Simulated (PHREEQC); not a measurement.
Consider water at 20 °C with 0.0076 mol/kgw KH2PO4, 0.005 mol/kgw NH3, 0.00011 mol/kgw NaCl and 0.0019 mol/kgw NaHCO3. Closed to the air; pH follows from the charge balance.

Computed with PHREEQC (ion-association model, wateq4f.dat).

| Item | Result |
|---|---|
| pH | 7.36 |
| ionic strength | 0.0196 mol/kgw |
| total alkalinity | 6.90 meq/kg |

| species | molality | activity | log γ |
|---|---|---|---|
| K+ | 0.00756 | 0.00657 | -0.061 |
| HPO4-2 | 0.00506 | 0.00298 | -0.230 |
| NH4+ | 0.00496 | 0.00433 | -0.059 |
| H2PO4- | 0.00248 | 0.00218 | -0.057 |
| Na+ | 0.00200 | 0.00175 | -0.058 |
| HCO3- | 0.00173 | 0.00152 | -0.057 |
| CO2 | 0.000161 | 0.000162 | 0.002 |
| Cl- | 0.000110 | 9.56e-5 | -0.061 |
| KHPO4- | 4.35e-5 | 3.82e-5 | -0.057 |
| NH3 | 3.91e-5 | 3.91e-5 | 0.000 |
| NaHPO4- | 1.16e-5 | 1.01e-5 | -0.057 |
| CO3-2 | 2.45e-6 | 1.46e-6 | -0.227 |
| NaHCO3 | 1.49e-6 | 1.50e-6 | 0.002 |
| OH- | 1.77e-7 | 1.54e-7 | -0.061 |

Precipitation was switched off in this run. H3PO4, which wateq4f.dat lacks, is added to it with the constant of phreeqc.dat.
